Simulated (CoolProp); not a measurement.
A single-stage vapour-compression cycle with 1-butene: evaporating at 284.15 K (dew point), condensing at 354.15 K (bubble point), superheat 2 K, subcooling 8 K, compressor efficiency 0.7, no pressure losses. Each further row changes one setting.

Computed with CoolProp (reference Helmholtz-energy equation of state, Lemmon 2005). It is a short technical equation, of lower accuracy than the large ones.

```json
[
 {"case": "as stated", "cooling COP": "2.09", "pressure ratio": "6.43", "discharge temperature (K)": "368.5", "refrigerating effect (kJ/kg)": "228", "volumetric capacity (kJ/m³)": "1090"},
 {"case": "evaporating temperature 289.15 K", "cooling COP": "[?]", "pressure ratio": "5.45", "discharge temperature (K)": "366.9", "refrigerating effect (kJ/kg)": "235", "volumetric capacity (kJ/m³)": "1310"},
 {"case": "condensing temperature 349.15 K", "cooling COP": "[?]", "pressure ratio": "5.77", "discharge temperature (K)": "363.4", "refrigerating effect (kJ/kg)": "241", "volumetric capacity (kJ/m³)": "1150"},
 {"case": "subcooling 13 K", "cooling COP": "[?]", "pressure ratio": "6.43", "discharge temperature (K)": "368.5", "refrigerating effect (kJ/kg)": "241", "volumetric capacity (kJ/m³)": "1150"},
 {"case": "superheat 12 K", "cooling COP": "2.14", "pressure ratio": "6.43", "discharge temperature (K)": "[?]", "refrigerating effect (kJ/kg)": "[?]", "volumetric capacity (kJ/m³)": "1120"},
 {"case": "compressor efficiency 0.6", "cooling COP": "1.80", "pressure ratio": "6.43", "discharge temperature (K)": "377.1", "refrigerating effect (kJ/kg)": "228", "volumetric capacity (kJ/m³)": "1090"}
]
```

**Question.** What belongs in the gaps?

**Answer.** 
- evaporating temperature 289.15 K, cooling COP: 2.36
- condensing temperature 349.15 K, cooling COP: 2.35
- subcooling 13 K, cooling COP: 2.21
- superheat 12 K, discharge temperature (K): 378.5
- superheat 12 K, refrigerating effect (kJ/kg): 244
